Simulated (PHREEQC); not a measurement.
Part of a PHREEQC output (ion-association model, phreeqc.dat) (species under 1e-09 mol/kgw left out):

```
Initial solution 1.

-----------------------------Solution composition------------------------------

	Elements           Molality       Moles

	Br                8.000e-05   8.000e-05
	Cl                1.140e-03   1.140e-03
	K                 8.000e-05   8.000e-05
	Na                4.000e-04   4.000e-04
	Pb                5.700e-04   5.700e-04
	S(6)              2.000e-04   2.000e-04

----------------------------Description of solution----------------------------

                                       pH  =   5.558      Charge balance
                                       pe  =   4.000
    Specific Conductance (µS/cm,  67°C)  = 426
                        Density (g/cm³)  =   0.97962
                               Volume (L)  =   1.02100
                        Activity of water  =   1.000
                 Ionic strength (mol/kgw)  =   2.174e-03
                       Mass of water (kg)  =   1.000e+00
                 Total alkalinity (eq/kg)  =   2.037e-19
                       Temperature (°C)  =  67.00
                  Electrical balance (eq)  =  -3.795e-19
 Percent error, 100*(Cat-|An|)/(Cat+|An|)  =  -0.00
                               Iterations  =   7
                                  Total H  = 1.110124e+02
                                  Total O  = 5.550702e+01

----------------------------Distribution of species----------------------------

                                               Log       Log       Log    mole V
   Species          Molality    Activity  Molality  Activity     Gamma  cm³/mol

   H+              2.913e-06   2.765e-06    -5.536    -5.558    -0.023      0.00
   OH-             5.325e-08   5.033e-08    -7.274    -7.298    -0.025     -4.12
   H2O             5.551e+01   1.000e+00     1.744    -0.000     0.000     18.39
Br            8.000e-05
   Br-             7.677e-05   7.253e-05    -4.115    -4.140    -0.025     25.00
   PbBr+           3.231e-06   3.054e-06    -5.491    -5.515    -0.024     (0)
Cl            1.140e-03
   Cl-             1.097e-03   1.037e-03    -2.960    -2.984    -0.024     17.88
   PbCl+           4.270e-05   4.037e-05    -4.370    -4.394    -0.024      8.87
   PbCl2           3.335e-08   3.336e-08    -7.477    -7.477     0.000     37.11
K             8.000e-05
   K+              7.986e-05   7.548e-05    -4.098    -4.122    -0.024      9.82
   KSO4-           1.446e-07   1.369e-07    -6.840    -6.864    -0.024     34.17
Na            4.000e-04
   Na+             3.997e-04   3.781e-04    -3.398    -3.422    -0.024     -0.12
   NaSO4-          3.433e-07   3.250e-07    -6.464    -6.488    -0.024     10.80
Pb            5.700e-04
   Pb+2            4.910e-04   3.924e-04    -3.309    -3.406    -0.097    -16.32
   PbCl+           4.270e-05   4.037e-05    -4.370    -4.394    -0.024      8.87
   PbSO4           2.996e-05   2.997e-05    -4.524    -4.523     0.000     (0)
   PbBr+           3.231e-06   3.054e-06    -5.491    -5.515    -0.024     (0)
   PbOH+           2.927e-06   2.767e-06    -5.534    -5.558    -0.024     (0)
   Pb2OH+3         4.026e-08   2.431e-08    -7.395    -7.614    -0.219     (0)
   PbCl2           3.335e-08   3.336e-08    -7.477    -7.477     0.000     37.11
   Pb(SO4)2-2      2.673e-08   2.136e-08    -7.573    -7.670    -0.097     (0)
S(6)          2.000e-04
   SO4-2           1.694e-04   1.358e-04    -3.771    -3.867    -0.096     15.85
   PbSO4           2.996e-05   2.997e-05    -4.524    -4.523     0.000     (0)
   NaSO4-          3.433e-07   3.250e-07    -6.464    -6.488    -0.024     10.80
   KSO4-           1.446e-07   1.369e-07    -6.840    -6.864    -0.024     34.17
   HSO4-           1.099e-07   1.039e-07    -6.959    -6.983    -0.024     41.41
   Pb(SO4)2-2      2.673e-08   2.136e-08    -7.573    -7.670    -0.097     (0)

------------------------------Saturation indices-------------------------------

  Phase               SI** log IAP   log K(340 K,   1 atm)

  Anglesite         0.32     -7.27   -7.60  PbSO4
  H2(g)           -19.29    -22.43   -3.14  H2
  H2O(g)           -0.57     -0.00    0.57  H2O
  Halite           -8.01     -6.41    1.60  NaCl
  O2(g)           -32.56    -35.65   -3.08  O2
  Pb(OH)2           0.83      7.71    6.88  Pb(OH)2
  Sylvite          -8.19     -7.11    1.08  KCl

**For a gas, SI = log10(fugacity). Fugacity = pressure * phi / 1 atm.
  For ideal gases, phi = 1.
```

What share of the Cl does its main species hold, and what mean charge does dissolved Cl carry?

Cl- holds 96 % of the Cl; over all its species the charge per Cl is -0.93.

This is a speciation only: nothing precipitates in the calculation. Saturation is exceeded, for instance for Pb(OH)2, Anglesite; the values hold only as long as no solid forms. Away from 25 °C the constants follow the database's enthalpies or fits; those with neither stay at their 25 °C values. Rows of some solids may be left out of the saturation table. The pe isn't typed and stays at its default of 4, so the indices of metals, sulfur and redox gases mean little. Solids whose constants lack an enthalpy keep their 25 °C log K in the table.
